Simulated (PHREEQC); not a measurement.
0.022 g of hydrous ferric oxide (600 m²/g; 0.2 weak and 0.005 strong sites per Fe, Dzombak-Morel constants, diffuse double layer) in 1 kg of water with 0.01 mol/kgw of an inert sodium salt and 0.15 mmol/kgw NaF and 0.011 mmol/kgw CuCl2, at 25 °C; the pH is set by adding NaOH or the inert anion's acid. Oxygen is held at 0.21 atm. The system is closed to CO2. Precipitation was switched off in this run.

Base run: PHREEQC, ion-association model, wateq4f.dat. Each further column changes one thing. The table gives Cu sorbed (%).

```csv
pH,base,no electrostatic term (-no_edl),background salt from 0.01 to 0.001 mol/kgw,oxide from 0.022 to 0.11 g/kgw,4.5e-05 mol/kgw ZnSO4 added
4,0.3,…,0.3,1.4,0.3
5.33,17.5,30.4,18.1,59.4,19.6
6,58.5,85.7,59.0,93.7,64.0
6.67,90.3,98.8,89.8,99.4,90.8
8,94.7,…,94.4,99.8,…
9.33,93.1,…,93.7,99.7,17.8
10,91.7,14.5,93.2,99.6,…
10.67,88.5,1.8,91.9,99.4,17.0
12,56.0,0.0,…,…,23.5
```

Q: What belongs in the gaps?

A: 
- 4, no electrostatic term (-no_edl): 0.4
- 8, no electrostatic term (-no_edl): 98.5
- 8, 4.5e-05 mol/kgw ZnSO4 added: 59.8
- 9.33, no electrostatic term (-no_edl): 57.9
- 10, 4.5e-05 mol/kgw ZnSO4 added: 16.8
- 12, background salt from 0.01 to 0.001 mol/kgw: 64.4
- 12, oxide from 0.022 to 0.11 g/kgw: 94.6

In at least one series the solution becomes supersaturated in solids that the run did not let form, among them Tenorite. The database's constant for dissolved Cu(OH)2 is higher than later reviews accept.
